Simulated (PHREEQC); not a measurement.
Part of a PHREEQC output (ion-association model, wateq4f.dat) (species under 1e-09 mol/kgw left out):

```
Initial solution 1.

-----------------------------Solution composition------------------------------

	Elements           Molality       Moles

	Ni                1.500e-02   1.500e-02
	S(6)              1.810e-02   1.810e-02

----------------------------Description of solution----------------------------

                                       pH  =   2.744      Charge balance
                                       pe  =   4.000
                        Activity of water  =   0.999
                 Ionic strength (mol/kgw)  =   4.071e-02
                       Mass of water (kg)  =   1.000e+00
                 Total alkalinity (eq/kg)  =  -6.200e-03
                       Temperature (°C)  =  85.00
                  Electrical balance (eq)  =  -1.811e-15
 Percent error, 100*(Cat-|An|)/(Cat+|An|)  =  -0.00
                               Iterations  =   8
                                  Total H  = 1.110186e+02
                                  Total O  = 5.557862e+01

----------------------------Distribution of species----------------------------

                                               Log       Log       Log    mole V
   Species          Molality    Activity  Molality  Activity     Gamma  cm³/mol

   H+              2.131e-03   1.805e-03    -2.671    -2.744    -0.072      0.00
   H2O             5.551e+01   9.995e-01     1.744    -0.000     0.000     18.60
Ni            1.500e-02
   Ni+2            9.886e-03   4.316e-03    -2.005    -2.365    -0.360     (0)
   NiSO4           5.112e-03   5.160e-03    -2.291    -2.287     0.004     (0)
   Ni(SO4)2-2      1.648e-06   7.194e-07    -5.783    -6.143    -0.360     (0)
   NiOH+           1.360e-08   1.105e-08    -7.867    -7.956    -0.090     (0)
S(6)          1.810e-02
   SO4-2           8.916e-03   3.990e-03    -2.050    -2.399    -0.349     (0)
   NiSO4           5.112e-03   5.160e-03    -2.291    -2.287     0.004     (0)
   HSO4-           4.069e-03   3.314e-03    -2.391    -2.480    -0.089     (0)
   Ni(SO4)2-2      1.648e-06   7.194e-07    -5.783    -6.143    -0.360     (0)

------------------------------Saturation indices-------------------------------

  Phase               SI** log IAP   log K(358 K,   1 atm)

  Bunsenite        -6.39      3.12    9.51  NiO
  H2(g)           -13.49    -16.85   -3.37  H2
  H2O(g)           -0.22     -0.00    0.22  H2O
  Morenosite       -2.77     -4.77   -2.00  NiSO4:7H2O
  Ni(OH)2         -11.42      3.12   14.54  Ni(OH)2
  Ni4(OH)6SO4     -27.40      4.60   32.00  Ni4(OH)6SO4
  O2(g)           -39.44    -42.55   -3.11  O2
  Retgersite       -2.86     -4.77   -1.90  NiSO4:6H2O

**For a gas, SI = log10(fugacity). Fugacity = pressure * phi / 1 atm.
  For ideal gases, phi = 1.
```

Question: What share of the S does its main species hold, and what mean charge does dissolved S carry?

Answer: SO4-2 holds 49 % of the S; over all its species the charge per S is -1.21.

No solid was allowed to form. Constants without temperature data keep their 25 °C values here. Rows of some solids may be left out of the saturation table. The pe isn't typed and stays at its default of 4, so the indices of metals, sulfur and redox gases mean little. Solids whose constants lack an enthalpy keep their 25 °C log K in the table.
